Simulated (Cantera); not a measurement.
Equilibrium for silicon carbide growth: SiCl₄ + C₂H₂ + H₂

A closed system holds: 1 mol SiCl₄, a varied amount of C₂H₂, 1 mol H₂, held at 13.3 mbar.

Method: chemical equilibrium by Gibbs-energy minimisation in Cantera with the NASA 1993 tables (ideal gas, pure condensed phases). Candidate condensed phases: C, C₆H₆, C₇H₈, C₈H₁₈, Si, SiC; 109 gas species. The tables' values for SiCl₃ are old estimates. Rates play no part.

Q: Map the stable condensed phases over T = 1225, 1300, 1375, 1450, 1525, 1600, 1675, 1750, 1825, 1900, 1975, 2050, 2125, 2200 K and n(C₂H₂) in mol = 0.026, 0.058, 0.091, 0.12, 0.16, 0.19, 0.22, 0.25, 0.28, 0.32.

A: 
```
T in K \ n(C₂H₂) in mol
         0.026 0.058 0.091  0.12  0.16  0.19  0.22  0.25  0.28  0.32
   2200      A     A     A     A     A     A     A     A     A     A
   2125      A     A     A     A     A     A     A     A     A     A
   2050      A     A     A     A     A     A     A     A     A     A
   1975      A     A     A     A     A     A     A     A     A     A
   1900      A     A     A     A     A     A     A     A     A     A
   1825      A     A     A     A     A     A     A     B     B     B
   1750      A     A     A     A     B     B     B     B     B     B
   1675      B     B     B     B     B     B     B     B     B     B
   1600      C     C     B     B     B     B     B     B     B     B
   1525      C     C     C     B     B     B     B     B     B     B
   1450      C     C     C     C     B     B     B     B     B     B
   1375      C     C     C     C     C     B     B     B     B     B
   1300      C     C     C     C     B     B     B     B     B     B
   1225      C     C     C     C     B     B     B     B     B     B
```
A: C; B: C + SiC; C: SiC.
